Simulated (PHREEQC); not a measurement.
Predominance of Fe at 25 °C: total Fe 3e-06 mol/kgw, in an inert sodium salt; pH is set by adding NaOH or an inert acid, and the ionic strength runs from 0.010 to 0.15 mol/kgw over the map. No CO2 enters from the air. The second axis is pe, inside the stability field of water, with full redox equilibrium. Only these solids could form: Goethite, Magnetite.  Each point names the form that holds most of the Fe.

Equilibrium calculation in PHREEQC: ion-association model, wateq4f.dat.

### Question
At pe = -2.5, how does the predominant form change with pH (grid from 3 to 13, step 1)?

### Answer
Fe+2 at pH 3 to 6; Magnetite (solid) at pH 7 to 8; Goethite (solid) at pH 9 to 13.

### Question
At pe = 5, how does the predominant form change with pH (grid from 1 to 13, step 1)?

### Answer
Fe+2 at pH 1 to 4; Goethite (solid) at pH 5 to 13.

Phases and species missing from the database can't appear, and slow reactions may keep a real system off this map.  Solid Fe(OH)2 and iron metal are not in the database.
